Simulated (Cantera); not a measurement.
Source: NASA polynomial tables (part measured, part estimated), evaluated in Cantera. Values are per mole of reaction as written; species without (g) are pure solids or liquids, kept so even where they would boil at 1 bar.

N₂O(g) + Hg(g) ⇌ 2 N(g) + HgO, with ΔH° = 711.6 kJ and ΔS° = -17.9 J/K at 300 K.

Question: How far is the shortcut ΔG° ≈ ΔH°(300 K) − T·ΔS°(300 K) from the full temperature-dependent value at 523, 548, 573, 598, 623, 648, 673, 698, 723 K?

Answer: 
```csv
T (K),shortcut (kJ),full (kJ),difference (kJ),difference in log10 K
523,721.0,719.2,1.8,-0.18
548,721.5,719.3,2.2,-0.21
573,721.9,719.3,2.6,-0.23
598,722.4,719.3,3.0,-0.26
623,722.8,719.3,3.5,-0.29
648,723.3,719.3,4.0,-0.32
673,723.7,719.2,4.5,-0.35
698,724.2,719.1,5.0,-0.38
723,724.6,719.0,5.6,-0.41
```
The shortcut ignores the heat-capacity change of the reaction.
